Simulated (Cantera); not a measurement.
A closed system holds: 1 mol TEOS, 1.2 mol CO2, 8.8 mol H2.

Cantera equilibrium calculation (NASA polynomials, part measured and part estimated; ideal gas, pure solids and liquids). Candidate condensed phases: C, C6H6, C7H8, C8H18, H2O, Si, SiC, SiO2; 123 gas species. The feed counts by its element totals alone. Mutual solubility and eutectic melting of coexisting phases are not modelled. The tables hold silica as quartz up to 1696 K and as liquid above; real silica turns to tridymite and cristobalite and melts near 1996 K. Rates play no part.

Task: What condenses at these points (T in K, P in Pa): (1473, 140); (1098, 3700); (1248, 26); (1248, 19000); (1548, 19000); (1998, 5); (1548, 26)?

Result: 
```json
[
 {"T (K)": "1473", "P in Pa": "140", "condensed phases": "C + SiC", "Si condensed (%)": "98.9"},
 {"T (K)": "1098", "P in Pa": "3700", "condensed phases": "C + SiO2", "Si condensed (%)": "100.0"},
 {"T (K)": "1248", "P in Pa": "26", "condensed phases": "C + SiC", "Si condensed (%)": "99.6"},
 {"T (K)": "1248", "P in Pa": "19000", "condensed phases": "C + SiO2", "Si condensed (%)": "100.0"},
 {"T (K)": "1548", "P in Pa": "19000", "condensed phases": "C + SiC + SiO2", "Si condensed (%)": "98.5"},
 {"T (K)": "1998", "P in Pa": "5", "condensed phases": "C", "Si condensed (%)": "0.0"},
 {"T (K)": "1548", "P in Pa": "26", "condensed phases": "C + SiC", "Si condensed (%)": "98.5"}
]
```
